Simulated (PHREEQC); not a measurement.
0.1 mol of Rhodochrosite (MnCO3) is brought to equilibrium with 1 kg of water, at 25 °C under several pressures of CO2. No oxygen is let in. The run lets Rhodochrosite, Pyrochroite precipitate or redissolve, and no other solid.

All values are PHREEQC results (ion-association model, phreeqc.dat), not measurements.

```
log pCO2 (atm)    pH  dissolved Mn (mol/kgw)  dissolved C (mol/kgw)  CO2 (mol/kgw)  Mn+2 (mol/kgw)  MnHCO3+ (mol/kgw)
--------------  ----  ----------------------  ---------------------  -------------  --------------  -----------------
-5              8.37                 2.03e-5                3.74e-5        3.40e-7         1.95e-5            6.03e-8
-4.5            8.05                 2.85e-5                5.60e-5        1.08e-6         2.77e-5            1.28e-7
-4              7.72                 4.12e-5                8.45e-5        3.40e-6         4.03e-5            2.73e-7
-3.5            7.39                 6.04e-5               0.000130        1.08e-5         5.91e-5            5.87e-7
-3              7.06                 8.89e-5               0.000211        3.40e-5         8.71e-5            1.26e-6
-2.5            6.72                0.000132               0.000371       0.000108        0.000128            2.72e-6
-2              6.39                0.000196               0.000732       0.000340        0.000190            5.84e-6
-1.5            6.06                0.000293                0.00166        0.00108        0.000280            1.26e-5
-1              5.74                0.000441                0.00428        0.00340        0.000413            2.70e-5
-0.5            5.41                0.000668                 0.0121         0.0107        0.000610            5.77e-5
0               5.08                 0.00102                 0.0359         0.0338        0.000898           0.000123
```
